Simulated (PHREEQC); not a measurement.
K2CO3 is added in steps, without added water, to 1 kg of water holding 0.001 mol HF, 0.0047 mol (CH3)4NF and 0.001 mol H3PO4, at 25 °C. O2 is buffered at 0.21 atm. CO2 is held at log p = -3.4 (atm). No solid was allowed to form.

Base run: PHREEQC, ion-association model, phreeqc.dat. Each further column changes one thing. The table gives HCO3- (mol/kgw).

| K2CO3 added (mol) | base | Davies equation for every ion | Debye-Hückel limiting law | all activity coefficients set to 1 | database wateq4f.dat |
|---|---|---|---|---|---|
| 0 | 2.23e-8 | 2.24e-8 | 2.25e-8 | … | 2.24e-8 |
| 0.00129 | 8.05e-5 | 8.04e-5 | 7.91e-5 | … | 8.06e-5 |
| 0.00258 | 0.00211 | 0.00211 | 0.00210 | 0.00213 | 0.00211 |
| 0.00387 | 0.00438 | 0.00437 | 0.00436 | 0.00445 | 0.00438 |
| 0.00473 | 0.00580 | 0.00579 | 0.00577 | 0.00592 | 0.00580 |
| 0.00602 | 0.00781 | 0.00780 | 0.00775 | … | 0.00781 |
| 0.00731 | 0.00969 | 0.00967 | 0.00959 | 0.0100 | 0.00969 |
| 0.0086 | 0.0115 | 0.0114 | 0.0113 | 0.0120 | 0.0115 |

Q: Fill in the missing entries.

A: 
- 0, all activity coefficients set to 1: 2.17e-8
- 0.00129, all activity coefficients set to 1: 9.21e-5
- 0.00602, all activity coefficients set to 1: 0.00803

(CH3)4N+ isn't in the database: it is added as a free cation with an ion size of 4 Å. H3PO4, which wateq4f.dat lacks, is added to it with the constant of phreeqc.dat. phreeqc.dat and wateq4f.dat share most of their constants, so their agreement is no independent check.
